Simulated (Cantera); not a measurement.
Formation from one mole of O2

Cantera with NASA thermochemical tables; ideal gases at 1 bar, condensed phases pure. Values are per mole of reaction as written; species without (g) are pure solids or liquids, kept so even where they would boil at 1 bar. The tables hold silica as quartz up to 1696 K and as liquid above; real silica melts near 1996 K as cristobalite.

Si + O2(g) ⇌ SiO2

```tsv
T (K)	ΔH° (kJ)	ΔS° (J/K)	ΔG° (kJ)	log10 K	condensed phases
1623	-900.1	-171.1	-622.4	20.03	Si(s), SiO2(β-quartz)
1648	-899.8	-171.0	-618.1	19.59	Si(s), SiO2(β-quartz)
1673	-899.6	-170.8	-613.8	19.16	Si(s), SiO2(β-quartz)
1698	-941.8	-195.8	-609.3	18.74	Si(l), SiO2(condensed)
1723	-941.3	-195.5	-604.4	18.32	Si(l), SiO2(condensed)
```

2 B + O2(g) ⇌ B2O2(g)

| T (K) | ΔH° (kJ) | ΔS° (J/K) | ΔG° (kJ) | log10 K |
|---|---|---|---|---|
| 1623 | -463.6 | 19.3 | -495.0 | 15.93 |
| 1648 | -463.9 | 19.2 | -495.5 | 15.70 |
| 1673 | -464.1 | 19.0 | -495.9 | 15.48 |
| 1698 | -464.4 | 18.9 | -496.4 | 15.27 |
| 1723 | -464.6 | 18.7 | -496.9 | 15.06 |

2 C + O2(g) ⇌ 2 CO(g)

```tsv
T (K)	ΔH° (kJ)	ΔS° (J/K)	ΔG° (kJ)	log10 K
1623	-232.2	170.3	-508.5	16.37
1648	-232.5	170.0	-512.8	16.25
1673	-232.9	169.8	-517.0	16.14
1698	-233.3	169.6	-521.3	16.04
1723	-233.6	169.4	-525.5	15.93
```

Nb + O2(g) ⇌ NbO2

```json
[
 {"T (K)": "1623", "ΔH° (kJ)": "-768.5", "ΔS° (J/K)": "-158.3", "ΔG° (kJ)": "-511.5", "log10 K": "16.46"},
 {"T (K)": "1648", "ΔH° (kJ)": "-768.1", "ΔS° (J/K)": "-158.1", "ΔG° (kJ)": "-507.6", "log10 K": "16.09"},
 {"T (K)": "1673", "ΔH° (kJ)": "-767.7", "ΔS° (J/K)": "-157.8", "ΔG° (kJ)": "-503.6", "log10 K": "15.72"},
 {"T (K)": "1698", "ΔH° (kJ)": "-767.4", "ΔS° (J/K)": "-157.6", "ΔG° (kJ)": "-499.7", "log10 K": "15.37"},
 {"T (K)": "1723", "ΔH° (kJ)": "-767.0", "ΔS° (J/K)": "-157.4", "ΔG° (kJ)": "-495.8", "log10 K": "15.03"}
]
```
